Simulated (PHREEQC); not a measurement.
**Buffer (model solution)**

Solution (20 °C): 0.28 mol NaHCO3, 0.00088 mol NaOH and 0.011 mol NaCl per kg of water. Closed to the air; pH follows from the charge balance.

Model: ion-association model, wateq4f.dat, run in PHREEQC.

### Question
Give the saturation index SI = log(IAP/K) of Halite (NaCl), Natron (Na2CO3:10H2O), Nahcolite (NaHCO3), before anything precipitates. Which could form?

### Answer
Halite -4.40; Natron -3.09; Nahcolite -0.85. All of them are undersaturated. (pH 7.97.)

A positive SI says that a solid can form, not how fast.
